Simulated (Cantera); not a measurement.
Counterflow diffusion flame

A counterflow diffusion flame at 1.01 bar, nozzles 20 mm apart: fuel side C2H6 = 1 (molar parts) at 498 K, oxidiser side O2 : N2 = 0.25 : 0.75 (molar parts) at 575 K, fuel mass flux 1.1 times the oxidiser's; mixture-averaged transport, no radiation.

Cantera simulation using GRI-Mech 3.0 (53 species, 325 reactions); the numbers are that mechanism's predictions, not measurements. GRI-Mech 3.0 has no aromatics or soot, which form on the fuel side of real flames. The maximum strain rate includes the flame's own expansion and is several times the mean.

```json
[
 {"oxidiser flux (kg/m²/s)": "0.25", "max strain (1/s)": "248", "mean strain (1/s)": "39.0", "T max (K)": "2304", "peak x OH": "0.0130", "peak x H": "0.00629", "peak x NO": "0.000502", "peak x CO": "0.0930", "peak x C2H2": "0.0531"},
 {"oxidiser flux (kg/m²/s)": "0.36", "max strain (1/s)": "346", "mean strain (1/s)": "56.2", "T max (K)": "2276", "peak x OH": "0.0130", "peak x H": "0.00672", "peak x NO": "0.000450", "peak x CO": "0.0917", "peak x C2H2": "0.0514"},
 {"oxidiser flux (kg/m²/s)": "0.51", "max strain (1/s)": "475", "mean strain (1/s)": "79.6", "T max (K)": "2252", "peak x OH": "0.0129", "peak x H": "0.00714", "peak x NO": "0.000407", "peak x CO": "0.0904", "peak x C2H2": "0.0497"},
 {"oxidiser flux (kg/m²/s)": "0.72", "max strain (1/s)": "652", "mean strain (1/s)": "112", "T max (K)": "2230", "peak x OH": "0.0128", "peak x H": "0.00756", "peak x NO": "0.000370", "peak x CO": "0.0892", "peak x C2H2": "0.0479"},
 {"oxidiser flux (kg/m²/s)": "1", "max strain (1/s)": "880", "mean strain (1/s)": "156", "T max (K)": "2212", "peak x OH": "0.0128", "peak x H": "0.00798", "peak x NO": "0.000338", "peak x CO": "0.0884", "peak x C2H2": "0.0462"},
 {"oxidiser flux (kg/m²/s)": "1.4", "max strain (1/s)": "1200", "mean strain (1/s)": "218", "T max (K)": "2191", "peak x OH": "0.0126", "peak x H": "0.00836", "peak x NO": "0.000301", "peak x CO": "0.0875", "peak x C2H2": "0.0443"},
 {"oxidiser flux (kg/m²/s)": "2", "max strain (1/s)": "1650", "mean strain (1/s)": "312", "T max (K)": "2167", "peak x OH": "0.0122", "peak x H": "0.00870", "peak x NO": "0.000260", "peak x CO": "0.0867", "peak x C2H2": "0.0419"},
 {"oxidiser flux (kg/m²/s)": "2.9", "max strain (1/s)": "2320", "mean strain (1/s)": "453", "T max (K)": "2137", "peak x OH": "0.0117", "peak x H": "0.00895", "peak x NO": "0.000214", "peak x CO": "0.0861", "peak x C2H2": "0.0389"}
]
```
x: mole fraction; the columns are a selection and need not sum to one.
